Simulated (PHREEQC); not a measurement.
Part of a PHREEQC output (ion-association model, phreeqc.dat) (species under 1e-09 mol/kgw left out):

```
Initial solution 1.

-----------------------------Solution composition------------------------------

	Elements           Molality       Moles

	Ba                2.000e-05   2.000e-05
	Ca                1.690e-03   1.690e-03
	Cl                4.900e-03   4.900e-03
	Cu(2)             1.840e-05   1.840e-05
	K                 6.210e-05   6.210e-05
	Mg                4.840e-03   4.840e-03
	Na                1.937e-03   1.937e-03  Charge balance
	S(6)              6.380e-03   6.380e-03

----------------------------Description of solution----------------------------

                                       pH  =   2.740
                                       pe  =  11.100
    Specific Conductance (µS/cm,  20°C)  = 1901
                        Density (g/cm³)  =   0.99915
                               Volume (L)  =   1.00187
                        Activity of water  =   1.000
                 Ionic strength (mol/kgw)  =   2.386e-02
                       Mass of water (kg)  =   1.000e+00
                 Total alkalinity (eq/kg)  =  -2.524e-03
                       Temperature (°C)  =  20.00
                  Electrical balance (eq)  =   1.641e-12
 Percent error, 100*(Cat-|An|)/(Cat+|An|)  =   0.00
                               Iterations  =   7
                                  Total H  = 1.110150e+02
                                  Total O  = 5.553174e+01

----------------------------Distribution of species----------------------------

                                               Log       Log       Log    mole V
   Species          Molality    Activity  Molality  Activity     Gamma  cm³/mol

   H+              2.059e-03   1.820e-03    -2.686    -2.740    -0.054      0.00
   H2O             5.551e+01   9.997e-01     1.744    -0.000     0.000     18.05
Ba            2.000e-05
   Ba+2            1.183e-05   6.557e-06    -4.927    -5.183    -0.256    -12.69
   BaSO4           8.172e-06   8.217e-06    -5.088    -5.085     0.002     (0)
Ca            1.690e-03
   Ca+2            1.357e-03   7.714e-04    -2.867    -3.113    -0.245    -17.86
   CaSO4           3.283e-04   3.301e-04    -3.484    -3.481     0.002      7.30
   CaHSO4+         4.273e-06   3.687e-06    -5.369    -5.433    -0.064     (0)
Cl            4.900e-03
   Cl-             4.900e-03   4.213e-03    -2.310    -2.375    -0.066     18.02
   CuCl+           8.445e-08   7.271e-08    -7.073    -7.138    -0.065      2.14
Cu(2)         1.840e-05
   Cu+2            1.428e-05   8.225e-06    -4.845    -5.085    -0.240    -26.24
   CuSO4           4.032e-06   4.054e-06    -5.394    -5.392     0.002     12.42
   CuCl+           8.445e-08   7.271e-08    -7.073    -7.138    -0.065      2.14
K             6.210e-05
   K+              6.113e-05   5.251e-05    -4.214    -4.280    -0.066      8.94
   KSO4-           9.722e-07   8.442e-07    -6.012    -6.074    -0.061     34.07
Mg            4.840e-03
   Mg+2            3.739e-03   2.153e-03    -2.427    -2.667    -0.240    -21.30
   MgSO4           1.101e-03   1.107e-03    -2.958    -2.956     0.002      5.63
Na            1.937e-03
   Na+             1.914e-03   1.656e-03    -2.718    -2.781    -0.063     -1.58
   NaSO4-          2.315e-05   2.010e-05    -4.636    -4.697    -0.061     14.93
S(6)          6.380e-03
   SO4-2           4.449e-03   2.500e-03    -2.352    -2.602    -0.250     14.24
   MgSO4           1.101e-03   1.107e-03    -2.958    -2.956     0.002      5.63
   HSO4-           4.607e-04   3.975e-04    -3.337    -3.401    -0.064     40.02
   CaSO4           3.283e-04   3.301e-04    -3.484    -3.481     0.002      7.30
   NaSO4-          2.315e-05   2.010e-05    -4.636    -4.697    -0.061     14.93
   BaSO4           8.172e-06   8.217e-06    -5.088    -5.085     0.002     (0)
   CaHSO4+         4.273e-06   3.687e-06    -5.369    -5.433    -0.064     (0)
   CuSO4           4.032e-06   4.054e-06    -5.394    -5.392     0.002     12.42
   KSO4-           9.722e-07   8.442e-07    -6.012    -6.074    -0.061     34.07

------------------------------Saturation indices-------------------------------

  Phase               SI** log IAP   log K(293 K,   1 atm)

  Barite            2.11     -7.79   -9.89  BaSO4
  Gypsum           -1.13     -5.72   -4.58  CaSO4:2H2O
  H2(g)           -27.72    -30.81   -3.09  H2
  H2O(g)           -1.63     -0.00    1.63  H2O
  Halite           -6.72     -5.16    1.57  NaCl
  O2(g)           -29.55    -32.41   -2.85  O2
  Sylvite          -7.53     -6.66    0.87  KCl

**For a gas, SI = log10(fugacity). Fugacity = pressure * phi / 1 atm.
  For ideal gases, phi = 1.
```

Q: What share of the Ba does its main species hold, and what mean charge does dissolved Ba carry?

A: Ba+2 holds 59 % of the Ba; over all its species the charge per Ba is 1.18.

No solid was allowed to form. Examples of supersaturated solids here: Barite. Others may be too. Rows of some solids may be left out of the saturation table.
